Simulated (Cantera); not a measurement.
Predominance diagram of V at 1475 K against the partial pressures of O₂ and N₂ (log10, bar). Source: NASA polynomial tables (part measured, part estimated), evaluated in Cantera. Candidates: V(s), VN(s), VO(s), V₂O₃(s), V₂O₄(s), V₂O₅(l). Only these pure phases compete in this equilibrium. VN, VO: taken at fixed stoichiometry. Not in the tables: V₃O₅ to V₆O₁₃, V₂N.

Question: Which phase is stable at these pairs, and which metal-bearing vapour leads over it? (-14, -1.3); (0, -3.9); (-14.9, -3.9); (-0.8, -2.6); (-12.4, -13); (-5.8, -6.5); (-14, -11.7)

Answer: 
```tsv
log p(O₂)	log p(N₂)	phase	chief vapour	log p (bar)
-14	-1.3	V₂O₃(s)	VO₂	-9.0
0	-3.9	V₂O₅(l)	VO₂	-7.7
-14.9	-3.9	V₂O₃(s)	VO₂	-9.3
-0.8	-2.6	V₂O₅(l)	VO₂	-7.5
-12.4	-13	V₂O₃(s)	VO₂	-8.6
-5.8	-6.5	V₂O₄(s)	VO₂	-7.3
-14	-11.7	V₂O₃(s)	VO₂	-9.0
```
